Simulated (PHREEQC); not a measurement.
A solution holds 108 mmol/kgw NaOH, 0.0022 mmol/kgw H4SiO4 and 1.4 mmol/kgw Na2CO3, at 25 °C. Closed to the air; pH follows from the charge balance.

Computed with PHREEQC (ion-association model, wateq4f.dat).

Question: Give the saturation index SI = log(IAP/K) of Quartz (SiO2), Chalcedony (SiO2), before anything precipitates. Which could form?

Answer: Quartz -5.20; Chalcedony -5.63. All of them are undersaturated. (pH 12.91.)
